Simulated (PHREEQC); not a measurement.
PHREEQC input (ion-association model, phreeqc.dat):

```
SOLUTION 1
  temp 20
  units mmol/kgw
  pH 7 charge
  N(-3) 8.7
  Si 5.7
  Na 11.4
END
```

Output (species under 1e-10 mol/kgw left out):

```
Initial solution 1.

-----------------------------Solution composition------------------------------

	Elements           Molality       Moles

	N(-3)             8.700e-03   8.700e-03
	Na                1.140e-02   1.140e-02
	Si                5.700e-03   5.700e-03

----------------------------Description of solution----------------------------

                                       pH  =  11.859      Charge balance
                                       pe  =   4.000
    Specific Conductance (µS/cm,  20°C)  = 1373
                        Density (g/cm³)  =   0.99893
                               Volume (L)  =   1.00212
                        Activity of water  =   0.999
                 Ionic strength (mol/kgw)  =   1.169e-02
                       Mass of water (kg)  =   1.000e+00
                 Total alkalinity (eq/kg)  =   2.010e-02
                       Temperature (°C)  =  20.00
                  Electrical balance (eq)  =  -8.314e-11
 Percent error, 100*(Cat-|An|)/(Cat+|An|)  =  -0.00
                               Iterations  =   8
                                  Total H  = 1.110610e+02
                                  Total O  = 5.553455e+01

----------------------------Distribution of species----------------------------

                                               Log       Log       Log    mole V
   Species          Molality    Activity  Molality  Activity     Gamma  cm³/mol

   OH-             5.529e-03   4.943e-03    -2.257    -2.306    -0.049     -4.25
   H2O             5.551e+01   9.995e-01     1.744    -0.000     0.000     18.05
N(-3)         8.700e-03
   NH3             8.666e-03   8.689e-03    -2.062    -2.061     0.001     24.19
   NH4+            3.394e-05   3.023e-05    -4.469    -4.520    -0.050     17.86
Na            1.140e-02
   Na+             1.140e-02   1.023e-02    -1.943    -1.990    -0.047     -1.65
Si            5.700e-03
   H3SiO4-         5.387e-03   4.825e-03    -2.269    -2.317    -0.048     27.90
   H2SiO4-2        2.588e-04   1.695e-04    -3.587    -3.771    -0.184     (0)
   H4SiO4          5.406e-05   5.420e-05    -4.267    -4.266     0.001     52.53

------------------------------Saturation indices-------------------------------

  Phase               SI** log IAP   log K(293 K,   1 atm)

  Chalcedony       -0.66     -4.27   -3.61  SiO2
  H2(g)           -31.76    -34.85   -3.09  H2
  H2O(g)           -1.63     -0.00    1.63  H2O
  NH3(g)           -3.96     -2.06    1.90  NH3
  O2(g)           -21.48    -24.33   -2.85  O2
  Quartz           -0.21     -4.27   -4.06  SiO2
  SiO2(a)          -1.51     -4.27   -2.75  SiO2

**For a gas, SI = log10(fugacity). Fugacity = pressure * phi / 1 atm.
  For ideal gases, phi = 1.
```

No solid was allowed to form. Rows of some solids may be left out of the saturation table. The pe isn't typed and stays at its default of 4, so the indices of metals, sulfur and redox gases mean little. The printed conductance leaves out ions that have no diffusion coefficient in the database.
